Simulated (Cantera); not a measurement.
Input: 1 mol CHF₃, 0.044 mol F₂, 5.9 mol H₂, at 2377 °C and 6700 Pa.

Method: chemical equilibrium by Gibbs-energy minimisation in Cantera with the NASA 1993 tables (ideal gas, pure condensed phases). Candidate condensed phases: C, C₆H₆, C₇H₈, C₈H₁₈; 95 gas species. Kinetics and transport are ignored.

Base state: H₂ 0.498, HF 0.363, H 0.128, C₂H₂ (acetylene) 0.00978, F 0.000282, C₂H 0.000243, C₄H₂ 7.96e-5, C₃ 6.68e-5 (mole fractions); condensed: C(graphite).

Question: What changes in the equilibrium state with this change: temperature from 2377 °C to 2700 °C?

Answer: 
```json
[
 {"species": "H₂", "before": "0.498", "after": "0.328"},
 {"species": "H", "before": "0.128", "after": "0.321"},
 {"species": "HF", "before": "0.363", "after": "0.321"},
 {"species": "C₂H₂ (acetylene)", "before": "0.00978", "after": "0.0189"},
 {"species": "C₅", "before": "3.68e-7", "after": "5.88e-5"},
 {"species": "C₄", "before": "7.34e-8", "after": "1.09e-5"},
 {"species": "C₂", "before": "6.33e-6", "after": "0.000352"},
 {"species": "C(graphite), mol", "before": "0.825", "after": "0.444"}
]
```
